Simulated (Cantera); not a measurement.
A closed system holds: 1 mol SiC, 0.0025 mol O2, 610 mol H2.

Method: chemical equilibrium by Gibbs-energy minimisation in Cantera with the NASA 1993 tables (ideal gas, pure condensed phases). Candidate condensed phases: C, C6H6, C7H8, C8H18, H2O, Si, SiC, SiO2; 123 gas species. Mutual solubility and eutectic melting of coexisting phases are not modelled. Equilibrium is a limit: real reactors are often held back by kinetics, nucleation or transport.

Q: What condenses at these points (T in K, P in Pa): (2025, 40000); (1975, 0.50); (1925, 1000000); (1875, 40000); (1625, 7900); (1725, 2.5); (1625, 13); (2025, 2.5)?

A: 
| T (K) | P in Pa | condensed phases | Si condensed (%) |
|---|---|---|---|
| 2025 | 40000 | SiC | 93.5 |
| 1975 | 0.50 | C | 0.0 |
| 1925 | 1000000 | Si + SiC | 94.4 |
| 1875 | 40000 | SiC | 97.9 |
| 1625 | 7900 | SiC | 99.5 |
| 1725 | 2.5 | C + SiC | 56.2 |
| 1625 | 13 | SiC | 98.3 |
| 2025 | 2.5 | gas only | 0.0 |
